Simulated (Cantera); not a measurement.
Equilibrium for carbothermic reduction: SiO2 + C + H2

Input: 1 mol SiO2, 0.57 mol C, 0.49 mol H2.

Equilibrium computed with Cantera from the NASA thermochemical tables; the gas is ideal and each condensed phase is pure. Candidate condensed phases: C, C6H6, C7H8, C8H18, H2O, Si, SiC, SiO2; 123 gas species. Mutual solubility and eutectic melting of coexisting phases are not modelled. The tables hold silica as quartz up to 1696 K and as liquid above; real silica turns to tridymite and cristobalite and melts near 1996 K. Kinetics and transport are ignored.

Stable condensed phases:

```
T in K \ P in Pa
              10      36     130     460    1700    6000   22000   77000  280000 1000000
   2073        A       B       B       B       B       B       B       B       C       C
   1973        B       B       B       B       B       B       B       C       C       C
   1873        B       B       B       B       B       B       C       C       C       D
   1773        B       B       B       B       B       C       C       C       D       D
   1673        B       B       B       B       C       C       C       D       D       D
   1573        B       B       B       C       C       C       D       D       D       D
   1473        B       C       C       C       C       D       D       D       D       D
   1373        C       C       C       C       D       D       D       D       D       D
   1273        C       C       D       D       D       D       D       D       E       E
   1173        D       D       D       D       D       D       E       E       E       E
   1073        D       D       D       D       E       E       E       E       E       E
    973        D       E       E       E       E       E       E       E       E       E
```

A: gas only; B: SiO2; C: SiC + SiO2; D: C + SiC + SiO2; E: C + SiO2.
